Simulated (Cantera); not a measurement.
Charge: 1 mol Si, a varied amount of H2O, 470 mol H2, equilibrated at 3.08 Torr.

Method: chemical equilibrium by Gibbs-energy minimisation in Cantera with the NASA 1993 tables (ideal gas, pure condensed phases). Candidate condensed phases: H2O, Si, SiO2; 18 gas species. Mutual solubility and eutectic melting of coexisting phases are not modelled. The tables hold silica as quartz up to 1696 K and as liquid above; real silica turns to tridymite and cristobalite and melts near 1996 K. The numbers say what is thermodynamically allowed, not how fast it happens.

**Question.** What condenses at these points (T in K, n(H2O) in mol): (1525, 1.4); (1275, 0.56); (1525, 1.4); (1275, 1.4); (1225, 0.015); (1325, 3.4); (1675, 1.4)?

**Answer.** 
| T (K) | n(H2O) in mol | condensed phases | Si condensed (%) |
|---|---|---|---|
| 1525 | 1.4 | SiO2 | 17.1 |
| 1275 | 0.56 | Si + SiO2 | 53.1 |
| 1525 | 1.4 | SiO2 | 17.1 |
| 1275 | 1.4 | Si + SiO2 | 53.0 |
| 1225 | 0.015 | Si | 98.5 |
| 1325 | 3.4 | SiO2 | 100.0 |
| 1675 | 1.4 | gas only | 0.0 |
